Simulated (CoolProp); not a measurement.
Vapour-liquid equilibrium of R125 (1) + CF3OCH3 (HFE-143m) (2) at 6.82 bar; x and y are mole fractions of (1).

The numbers come from the multi-fluid Helmholtz-energy mixture model, Lemmon 2005 and Akasaka 2012; pair parameters Bell 2016 in CoolProp.

Q: Give the bubble temperature and the first vapour's composition at x = 0.35, 0.5, 0.725. Is there an azeotrope?

A: x = 0.35: 291.3 K, y = 0.526; x = 0.5: 286.5 K, y = 0.680; x = 0.725: 280.2 K, y = 0.853. No azeotrope shows between x = 0.05 and 0.95.

Pair parameters are fitted to limited data, so mixtures are less certain than the pure fluids.
